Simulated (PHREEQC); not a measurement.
PHREEQC input (ion-association model, phreeqc.dat):

```
SOLUTION 1
  temp 25
  units mg/L
  pH 3.76
  pe 12
  Na 344
  K 105
  Ca 486
  Mg 228
  Cl 160
  S(6) 2880 as SO4
  Ba 2.75
  Fe(3) 4.59
END
```

Output (species under 1e-12 mol/kgw left out):

```
Initial solution 1.

-----------------------------Solution composition------------------------------

	Elements           Molality       Moles

	Ba                2.011e-05   2.011e-05
	Ca                1.218e-02   1.218e-02
	Cl                4.532e-03   4.532e-03
	Fe(3)             8.254e-05   8.254e-05
	K                 2.697e-03   2.697e-03
	Mg                9.418e-03   9.418e-03
	Na                1.503e-02   1.503e-02
	S(6)              3.011e-02   3.011e-02

----------------------------Description of solution----------------------------

                                       pH  =   3.760
                                       pe  =  12.000
    Specific Conductance (µS/cm,  25°C)  = 4540
                        Density (g/cm³)  =   1.00102
                               Volume (L)  =   1.00321
                        Activity of water  =   0.999
                 Ionic strength (mol/kgw)  =   7.758e-02
                       Mass of water (kg)  =   1.000e+00
                 Total alkalinity (eq/kg)  =  -4.848e-04
                       Temperature (°C)  =  25.00
                  Electrical balance (eq)  =  -3.226e-03
 Percent error, 100*(Cat-|An|)/(Cat+|An|)  =  -3.63
                               Iterations  =   7
                                  Total H  = 1.110129e+02
                                  Total O  = 5.562671e+01

----------------------------Distribution of species----------------------------

                                               Log       Log       Log    mole V
   Species          Molality    Activity  Molality  Activity     Gamma  cm³/mol

   H+              2.079e-04   1.738e-04    -3.682    -3.760    -0.078      0.00
   OH-             7.454e-11   5.818e-11   -10.128   -10.235    -0.108     -3.79
   H2O             5.551e+01   9.989e-01     1.744    -0.000     0.000     18.07
Ba            2.011e-05
   BaSO4           1.236e-05   1.258e-05    -4.908    -4.900     0.008     (0)
   Ba+2            7.747e-06   3.055e-06    -5.111    -5.515    -0.404    -12.08
Ca            1.218e-02
   Ca+2            7.594e-03   3.187e-03    -2.120    -2.497    -0.377    -17.51
   CaSO4           4.576e-03   4.659e-03    -2.340    -2.332     0.008      7.50
   CaHSO4+         6.687e-06   5.321e-06    -5.175    -5.274    -0.099     (0)
   CaOH+           3.821e-12   3.040e-12   -11.418   -11.517    -0.099     (0)
Cl            4.532e-03
   Cl-             4.532e-03   3.556e-03    -2.344    -2.449    -0.105     18.30
   FeCl+2          6.832e-08   2.784e-08    -7.165    -7.555    -0.390     (0)
   FeCl2+          5.535e-10   4.422e-10    -9.257    -9.354    -0.097     (0)
Fe(3)         8.254e-05
   FeSO4+          2.924e-05   2.336e-05    -4.534    -4.631    -0.097     (0)
   FeOH+2          2.361e-05   9.621e-06    -4.627    -5.017    -0.390     (0)
   Fe(OH)2+        2.279e-05   1.831e-05    -4.642    -4.737    -0.095     (0)
   Fe(SO4)2-       5.279e-06   4.201e-06    -5.277    -5.377    -0.099     (0)
   Fe+3            1.303e-06   2.592e-07    -5.885    -6.586    -0.701     (0)
   Fe2(OH)2+4      9.644e-08   2.491e-09    -7.016    -8.604    -1.588     (0)
   FeCl+2          6.832e-08   2.784e-08    -7.165    -7.555    -0.390     (0)
   FeHSO4+2        2.712e-08   1.087e-08    -7.567    -7.964    -0.397     (0)
   Fe(OH)3         1.332e-08   1.356e-08    -7.876    -7.868     0.008     (0)
   Fe3(OH)4+5      2.885e-09   9.531e-12    -8.540   -11.021    -2.481     (0)
   FeCl2+          5.535e-10   4.422e-10    -9.257    -9.354    -0.097     (0)
K             2.697e-03
   K+              2.553e-03   1.998e-03    -2.593    -2.699    -0.106      9.21
   KSO4-           1.436e-04   1.154e-04    -3.843    -3.938    -0.095     34.34
Mg            9.418e-03
   Mg+2            5.170e-03   2.244e-03    -2.286    -2.649    -0.362    -21.21
   MgSO4           4.247e-03   4.324e-03    -2.372    -2.364     0.008      5.84
   MgOH+           5.750e-11   4.683e-11   -10.240   -10.329    -0.089     (0)
Na            1.503e-02
   Na+             1.443e-02   1.154e-02    -1.841    -1.938    -0.097     -1.14
   NaSO4-          5.919e-04   4.755e-04    -3.228    -3.323    -0.095     15.96
S(6)          3.011e-02
   SO4-2           2.031e-02   8.219e-03    -1.692    -2.085    -0.393     15.44
   CaSO4           4.576e-03   4.659e-03    -2.340    -2.332     0.008      7.50
   MgSO4           4.247e-03   4.324e-03    -2.372    -2.364     0.008      5.84
   NaSO4-          5.919e-04   4.755e-04    -3.228    -3.323    -0.095     15.96
   HSO4-           1.745e-04   1.389e-04    -3.758    -3.857    -0.099     40.50
   KSO4-           1.436e-04   1.154e-04    -3.843    -3.938    -0.095     34.34
   FeSO4+          2.924e-05   2.336e-05    -4.534    -4.631    -0.097     (0)
   BaSO4           1.236e-05   1.258e-05    -4.908    -4.900     0.008     (0)
   CaHSO4+         6.687e-06   5.321e-06    -5.175    -5.274    -0.099     (0)
   Fe(SO4)2-       5.279e-06   4.201e-06    -5.277    -5.377    -0.099     (0)
   FeHSO4+2        2.712e-08   1.087e-08    -7.567    -7.964    -0.397     (0)

------------------------------Saturation indices-------------------------------

  Phase               SI** log IAP   log K(298 K,   1 atm)

  Barite            2.24     -7.60   -9.84  BaSO4
  Fe(OH)3(a)       -0.20      4.69    4.89  Fe(OH)3
  Goethite          5.69      4.69   -1.00  FeOOH
  Gypsum           -0.00     -4.58   -4.58  CaSO4:2H2O
  H2(g)           -31.57    -34.67   -3.10  H2
  H2O(g)           -1.50     -0.00    1.50  H2O
  Halite           -5.96     -4.39    1.57  NaCl
  Hematite         13.39      9.39   -4.01  Fe2O3
  Jarosite-K        5.14     -4.07   -9.21  KFe3(SO4)2(OH)6
  O2(g)           -20.15    -23.04   -2.89  O2
  Sylvite          -6.05     -5.15    0.90  KCl

**For a gas, SI = log10(fugacity). Fugacity = pressure * phi / 1 atm.
  For ideal gases, phi = 1.
```

Precipitation was switched off in this run. Examples of supersaturated solids here: Barite, Jarosite-K. Others may be too. Rows of some solids may be left out of the saturation table.
